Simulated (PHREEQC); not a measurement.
Make-up at 20 °C: 24 mmol/kgw K2CO3, 0.37 mmol/kgw H4SiO4 and 35 mmol/kgw KH2PO4. Closed to the air; pH follows from the charge balance.

Model: ion-association model, phreeqc.dat, run in PHREEQC.

Give the saturation index SI = log(IAP/K) of Quartz (SiO2), SiO2(a) (SiO2), Chalcedony (SiO2), before anything precipitates. Which could form?

Quartz +0.63; SiO2(a) -0.67; Chalcedony +0.19. Supersaturated: Quartz, Chalcedony. (pH 7.32.)

A positive SI says that a solid can form, not how fast.
